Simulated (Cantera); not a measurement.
Predominance diagram of Ba at 1775 K against the partial pressures of O₂ and H₂O (log10, bar). Cantera with NASA thermochemical tables; ideal gases at 1 bar, condensed phases pure. Candidates: Ba(l), BaO(s), Ba(OH)₂(l). Only these pure phases compete in this equilibrium. Not in the tables: the peroxide.

### Question
Which phase is stable at these pairs, and which metal-bearing vapour leads over it? (-9.2, -5.4); (-6.2, -3.3); (-8.5, -1.9); (-1.5, -1.9); (-3.8, 0.3); (-5.4, 1); (-3.1, -6.9)

### Answer
| log p(O₂) | log p(H₂O) | phase | chief vapour | log p (bar) |
|---|---|---|---|---|
| -9.2 | -5.4 | BaO(s) | BaOH | -6.8 |
| -6.2 | -3.3 | BaO(s) | Ba(OH)₂ | -5.4 |
| -8.5 | -1.9 | BaO(s) | Ba(OH)₂ | -4.0 |
| -1.5 | -1.9 | BaO(s) | Ba(OH)₂ | -4.0 |
| -3.8 | 0.3 | BaO(s) | Ba(OH)₂ | -1.8 |
| -5.4 | 1 | Ba(OH)₂(l) | Ba(OH)₂ | -1.2 |
| -3.1 | -6.9 | BaO(s) | Ba(OH)₂ | -9.0 |
